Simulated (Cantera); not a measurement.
A perfectly stirred reactor is fed with C2H4 : O2 : N2 = 1 : 3.33 : 12.5 (molar parts), at 101000 Pa; it is adiabatic with a 800 K inlet, and is followed from long to short residence time, starting on the burning branch (τ in s: 0.036, 0.014, 0.0058, 0.0023, 0.00092, 0.00037, 0.00015, 5.9e-05, 2.3e-05).

Detailed kinetics in Cantera: GRI-Mech 3.0 (53 species, 325 reactions). GRI-Mech 3.0 was tuned for natural gas; its chemistry of ethylene as a main component is partial and can be far from experiment.

Question: What does this change do: pressure from 101000 Pa to 500000 Pa?

Answer: 
```csv
quantity,before,after
"blow-out, bracketed by the residence times tried","burning at 23.0 µs, the shortest tried","burning at 23.0 µs, the shortest tried"
x(C2H4) at τ = 36.0 ms,9.83e-7,2.94e-7
x(O2) at τ = 36.0 ms,0.0271,0.0231
x(H2O2) at τ = 36.0 ms,1.24e-7,3.15e-7
x(N2O) at τ = 36.0 ms,4.36e-7,1.03e-6
x(H2O) at τ = 36.0 ms,0.106,0.110
x(C2H4) at τ = 0.920 ms,2.25e-5,9.47e-6
x(O2) at τ = 0.920 ms,0.0366,0.0275
x(H2O2) at τ = 0.920 ms,1.20e-7,3.25e-7
x(N2O) at τ = 0.920 ms,2.13e-7,1.04e-6
x(H2O) at τ = 0.920 ms,0.0970,0.108
```
